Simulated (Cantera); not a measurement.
A Cantera script and what it prints.

```python
import numpy as np
import cantera as ct

gas_names = """
    C CCL CCLF3 CCL2 CCL2F2 CCL3 CCL3F CCL4 CF CF2 CF3 CF4 CH CHCL CHCLF2 CHCL2F CHCL3 CHF3 CH2 CH2CLF
    CH2CL2 CH2F2 CH3 CH3CL CH3F CH4 C2 C2CL2 C2CL4 C2CL6 C2F2 C2F4 C2H C2HCL C2HF C2H2,acetylene
    C2H2,vinylidene C2H3,vinyl C2H4 C2H5 C2H6 C3 C3H3,propargyl C3H4,allene C3H4,propyne C3H4,cyclo-
    C3H5,allyl C3H6,propylene C3H6,cyclo- C3H7,n-propyl C3H7,i-propyl C3H8 C4 C4H2 C4H4,1,3-cyclo-
    C4H6,butadiene C4H6,2-butyne C4H6,cyclo- C4H8,1-butene C4H8,cis2-buten C4H8,tr2-butene
    C4H8,isobutene C4H8,cyclo- C4H9,n-butyl C4H9,i-butyl C4H9,s-butyl C4H9,t-butyl C4H10,isobutane
    C4H10,n-butane C5 C5H6,1,3cyclo- C5H8,cyclo- C5H10,1-pentene C5H10,cyclo- C5H11,pentyl
    C5H11,t-pentyl C5H12,n-pentane C5H12,i-pentane CH3C(CH3)2CH3 C6H2 C6H5,phenyl C6H6 C6H10,cyclo-
    C6H12,1-hexene C6H12,cyclo- C6H13,n-hexyl C7H7,benzyl C7H8 C7H14,1-heptene C7H15,n-heptyl
    C7H16,n-heptane C8H8,styrene C8H10,ethylbenz C8H16,1-octene C8H17,n-octyl C8H18,isooctane
    C8H18,n-octane C9H19,n-nonyl C10H8,naphthale C10H21,n-decyl C12H9,o-bipheny C12H10,bipheny CL CLF
    CLF3 CL2 F F2 H HCL HF H2 H2F2 H3F3 H4F4 H5F5 H6F6 H7F7
""".split()
cond_names = """
    C(gr) C6H6(L) C7H8(L) C8H18(L),n-octa
""".split()


def load(file, names, dense=False):
    # The tables refer to 1 bar. Condensed volumes are neglected.
    table = {s.name: s for s in ct.Species.list_from_file(file)}
    out = []
    for n in names:
        d = dict(table[n].input_data)
        d["thermo"] = dict(d["thermo"], **{"reference-pressure": 1e5})
        if dense:
            d["equation-of-state"] = {"model": "constant-volume", "density": "1e6 g/cm^3"}
        out.append(ct.Species.from_dict(d))
    return out


gas = ct.Solution(thermo="ideal-gas", species=load("nasa_gas.yaml", gas_names))
cond = {s.name: ct.Solution(thermo="fixed-stoichiometry", species=[s], name=s.name)
        for s in load("nasa_condensed.yaml", cond_names, dense=True)}
atoms = {
    'CH3F': {'C': 1, 'H': 3, 'F': 1},
    'CH4': {'C': 1, 'H': 4},
    'HCl': {'H': 1, 'CL': 1},
}
top_T = {'C(gr)': 4500}  # K; cautious upper limits of use, not melting points


def equilibrate(T, P, feed):
    n = {}
    for name, mol in feed.items():
        for a, k in atoms[name].items():
            n[a] = n.get(a, 0.0) + k * mol
    gas.TPX = T, P, n
    mass = sum(n.values()) * gas.mean_molecular_weight
    gas.equilibrate("TP")
    valid = [c for c in cond.values() if c.min_temp <= T <= top_T.get(c.name, c.max_temp)]
    mix = ct.Mixture([(gas, mass / gas.mean_molecular_weight)] + [(c, 0.0) for c in valid])
    mix.T, mix.P = T, P
    mix.equilibrate("TP", solver="vcs", rtol=1e-11, max_steps=5000)
    return mix


results = []
feed = {'CH3F': 1, 'CH4': 0.39, 'HCl': 1.3}  # mol
T = 625  # K
P = 43  # Pa
mix = equilibrate(T, P, feed)
results.append((T, P, feed, dict(zip(mix.species_names, mix.species_moles))))
print(gas.report(threshold=0.0001))
for i in range(1, mix.n_phases):
    print(f"{mix.phase(i).name:16s} {mix.phase_moles(i):12.5e} mol")
```

Output:

```
       temperature   625 K
          pressure   43 Pa
           density   0.00014491 kg/m^3
  mean mol. weight   17.513 kg/kmol
   phase of matter   gas

                          1 kg             1 kmol
                     ---------------   ---------------
          enthalpy       -4.9847e+06       -8.7297e+07  J
   internal energy       -5.2814e+06       -9.2493e+07  J
           entropy             14543        2.5469e+05  J/K
    Gibbs function       -1.4074e+07       -2.4648e+08  J
 heat capacity c_p            1683.7             29486  J/K
 heat capacity c_v            1208.9             21171  J/K

                      mass frac. Y      mole frac. X     chem. pot. / RT
                     ---------------   ---------------   ---------------
               CH4         0.0035278          0.003851           -51.139
               HCL           0.66587           0.31985           -49.897
                HF           0.28107           0.24604           -83.265
                H2          0.049529           0.43025           -25.074
     [ +114 minor]        2.0168e-08        8.8103e-09

C(gr)             1.37435e+00 mol
```

Method: chemical equilibrium by Gibbs-energy minimisation in Cantera with the NASA 1993 tables (ideal gas, pure condensed phases).
